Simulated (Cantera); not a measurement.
A closed system holds: 1 mol CHF3, 2.4 mol H2, 0.64 mol F2, held at 2048.15 K and 4.90 Pa.

Equilibrium computed with Cantera from the NASA thermochemical tables; the gas is ideal and each condensed phase is pure. Candidate condensed phases: C, C6H6, C7H8, C8H18; 95 gas species. The numbers say what is thermodynamically allowed, not how fast it happens.

Base state: HF 0.807, H 0.0983, H2 0.0943, F 0.000419, C2H2 (acetylene) 9.89e-5 (mole fractions); condensed: C(graphite).

**Question.** What changes in the equilibrium state with this change: temperature from 2048.15 K to 2348.15 K?

**Answer.** 
```csv
species,before,after
HF,0.807,0.728
H,0.0983,0.239
H2,0.0943,0.0184
F,0.000419,0.0130
C2,1.53e-7,7.31e-5
C3,1.80e-6,0.000816
C,1.71e-6,0.000368
CF,2.45e-6,0.000258
C2H,2.27e-6,6.66e-5
"C(graphite), mol",0.999,0.979
```

**Question.** What changes in the equilibrium state with this change: pressure from 4.90 Pa to 0.133 bar?

**Answer.** 
```tsv
species	before	after
HF	0.807	0.848
H2	0.0943	0.149
H	0.0983	0.00237
F	0.000419	6.71e-6
C2H2 (acetylene)	9.89e-5	0.000157
C(graphite), mol	0.999	0.998
```

**Question.** What changes in the equilibrium state with this change: CHF3 replaced by C2F6?

**Answer.** 
```tsv
species	before	after
HF	0.807	0.675
F	0.000419	0.300
CF2	4.52e-8	0.0232
H	0.0983	0.000115
H2	0.0943	1.28e-7
C2H2 (acetylene)	9.89e-5	<1e-9
CF4	<1e-9	9.75e-5
CF3	<1e-9	4.68e-5
CF	2.45e-6	0.00176
C(graphite), mol	0.999	1.82
```
The feed counts by its element totals alone.
